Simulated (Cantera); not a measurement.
Adiabatic ignition

An adiabatic, constant-volume homogeneous reactor starts with 2.52 % C₂H₄, 20.5 % O₂, 77.0 % N₂, at 1598 K and 1000000 Pa.

Detailed kinetics in Cantera: GRI-Mech 3.0 (53 species, 325 reactions). GRI-Mech 3.0 was tuned for natural gas; its chemistry of ethylene as a main component is partial and can be far from experiment.

```csv
t (s),T (K),P (bar),x C₂H₄,x O₂,x C₂H₆,x HO₂,x CH₃,x H
3.00e-6,1601,10.0,0.0245,0.204,1.92e-6,0.000293,0.000196,6.82e-5
1.03e-5,2555,16.1,<1e-12,0.128,<1e-12,1.93e-5,<1e-12,0.000569
3.55e-5,2632,16.5,<1e-12,0.127,<1e-12,1.86e-5,<1e-12,0.000203
0.000122,2628,16.5,<1e-12,0.126,<1e-12,1.84e-5,<1e-12,0.000199
0.000421,2618,16.5,<1e-12,0.124,<1e-12,1.78e-5,<1e-12,0.000189
0.00145,2599,16.3,<1e-12,0.120,<1e-12,1.66e-5,<1e-12,0.000170
0.00499,2588,16.3,<1e-12,0.118,<1e-12,1.59e-5,<1e-12,0.000160
0.0172,2587,16.2,<1e-12,0.118,<1e-12,1.59e-5,<1e-12,0.000160
0.0591,2587,16.2,<1e-12,0.118,<1e-12,1.59e-5,<1e-12,0.000160
0.203,2587,16.2,<1e-12,0.118,<1e-12,1.59e-5,<1e-12,0.000160
0.700,2587,16.2,<1e-12,0.118,<1e-12,1.59e-5,<1e-12,0.000160
```
x: mole fraction; the columns are a selection and need not sum to one.

```json
{
  "time_of_steepest_temperature_rise": "4.50 µs",
  "temperature at 0.700 s": "2587 K",
  "equilibrium_temperature": "2587 K",
  "x(C₂H₄) at 0.700 s": "<1e-12 (gas-phase equilibrium <1e-12)",
  "x(O₂) at 0.700 s": "0.118 (gas-phase equilibrium 0.118)",
  "x(C₂H₆) at 0.700 s": "<1e-12 (gas-phase equilibrium <1e-12)"
}
```
